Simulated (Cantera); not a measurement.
Stirred combustor or abatement burner

A perfectly stirred reactor is fed with CO : H₂ : CH₄ : O₂ : N₂ = 1 : 1 : 0.13 : 1.83 : 6.87 (molar parts), equivalence ratio 0.69, at 4.93 atm; it is adiabatic with a 473 K inlet, and is followed from long to short residence time, starting on the burning branch (τ in s: 0.028, 0.013, 0.0063, 0.003, 0.0014, 0.00066, 0.00031, 0.00015, 7e-05).

Computed with Cantera and GRI-Mech 3.0 (53 species, 325 reactions).

```csv
τ (s),T (K),x CO,x H₂,x CH₄,x N₂O,x H₂O₂,x CH₂O
0.028,2151,0.00123,0.000252,6.57e-7,7.24e-7,2.12e-7,1.01e-7
0.013,2148,0.00155,0.000304,1.29e-6,8.11e-7,2.23e-7,2.01e-7
0.0063,2142,0.00209,0.000396,2.31e-6,9.51e-7,2.44e-7,3.68e-7
0.0030,2132,0.00305,0.000562,3.99e-6,1.15e-6,2.82e-7,6.51e-7
0.0014,2114,0.00467,0.000847,6.74e-6,1.36e-6,3.47e-7,1.12e-6
0.00066,2087,0.00712,0.00129,1.12e-5,1.47e-6,4.47e-7,1.87e-6
0.00031,2048,0.0107,0.00194,1.87e-5,1.44e-6,5.95e-7,3.09e-6
0.00015,1994,0.0156,0.00281,3.17e-5,1.31e-6,8.02e-7,5.01e-6
7.0e-5,1917,0.0228,0.00403,5.89e-5,1.13e-6,1.15e-6,8.54e-6
```
x: mole fraction; the columns are a selection and need not sum to one.
